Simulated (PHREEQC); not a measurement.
PHREEQC input (ion-association model, phreeqc.dat):

```
SOLUTION 1
  temp 25
  units mol/kgw
  pH 7 charge
  Cl 0.235
  N(-3) 0.145
  P 0.0305
  Na 0.061
  K 0.09
END
```

Output:

```
Initial solution 1.

-----------------------------Solution composition------------------------------

	Elements           Molality       Moles

	Cl                2.350e-01   2.350e-01
	K                 9.000e-02   9.000e-02
	N(-3)             1.450e-01   1.450e-01
	Na                6.100e-02   6.100e-02
	P                 3.050e-02   3.050e-02

----------------------------Description of solution----------------------------

                                       pH  =   7.743      Charge balance
                                       pe  =   4.000
    Specific Conductance (µS/cm,  25°C)  = 30217
                        Density (g/cm³)  =   1.00752
                               Volume (L)  =   1.01119
                        Activity of water  =   0.990
                 Ionic strength (mol/kgw)  =   3.175e-01
                       Mass of water (kg)  =   1.000e+00
                 Total alkalinity (eq/kg)  =   3.050e-02
                       Temperature (°C)  =  25.00
                  Electrical balance (eq)  =  -8.193e-17
 Percent error, 100*(Cat-|An|)/(Cat+|An|)  =  -0.00
                               Iterations  =   9
                                  Total H  = 1.116229e+02
                                  Total O  = 5.562822e+01

----------------------------Distribution of species----------------------------

                                               Log       Log       Log    mole V
   Species          Molality    Activity  Molality  Activity     Gamma  cm³/mol

   OH-             8.293e-07   5.550e-07    -6.081    -6.256    -0.174     -3.26
   H+              2.315e-08   1.806e-08    -7.635    -7.743    -0.108      0.00
   H2O             5.551e+01   9.905e-01     1.744    -0.004     0.000     18.07
Cl            2.350e-01
   Cl-             2.350e-01   1.602e-01    -0.629    -0.795    -0.166     18.56
H(0)          4.294e-27
   H2              2.147e-27   2.310e-27   -26.668   -26.636     0.032     28.61
K             9.000e-02
   K+              8.893e-02   6.017e-02    -1.051    -1.221    -0.170      9.44
   KHPO4-          1.073e-03   7.709e-04    -2.969    -3.113    -0.144     38.97
N(-3)         1.450e-01
   NH4+            1.423e-01   9.055e-02    -0.847    -1.043    -0.196     18.31
   NH3             2.655e-03   2.857e-03    -2.576    -2.544     0.032     24.42
Na            6.100e-02
   Na+             6.022e-02   4.386e-02    -1.220    -1.358    -0.138     -0.79
   NaHPO4-         7.823e-04   5.619e-04    -3.107    -3.250    -0.144     56.19
   NaOH            2.263e-18   2.434e-18   -17.645   -17.614     0.032     (0)
O(0)          1.425e-39
   O2              7.127e-40   7.667e-40   -39.147   -39.115     0.032     30.40
P             3.050e-02
   HPO4-2          2.598e-02   6.571e-03    -1.585    -2.182    -0.597      8.72
   H2PO4-          2.661e-03   1.911e-03    -2.575    -2.719    -0.144     34.07
   KHPO4-          1.073e-03   7.709e-04    -2.969    -3.113    -0.144     38.97
   NaHPO4-         7.823e-04   5.619e-04    -3.107    -3.250    -0.144     56.19
   PO4-3           5.023e-06   1.640e-07    -5.299    -6.785    -1.486    -19.04
   H3PO4           4.725e-09   5.083e-09    -8.326    -8.294     0.032     47.41

------------------------------Saturation indices-------------------------------

  Phase               SI** log IAP   log K(298 K,   1 atm)

  H2(g)           -23.54    -26.64   -3.10  H2
  H2O(g)           -1.51     -0.00    1.50  H2O
  Halite           -3.72     -2.15    1.57  NaCl
  NH3(g)           -4.34     -2.54    1.80  NH3
  O2(g)           -36.22    -39.12   -2.89  O2
  Sylvite          -2.92     -2.02    0.90  KCl

**For a gas, SI = log10(fugacity). Fugacity = pressure * phi / 1 atm.
  For ideal gases, phi = 1.
```

This is a speciation only: nothing precipitates in the calculation. Rows of some solids may be left out of the saturation table. The pe isn't typed and stays at its default of 4, so the indices of metals, sulfur and redox gases mean little.
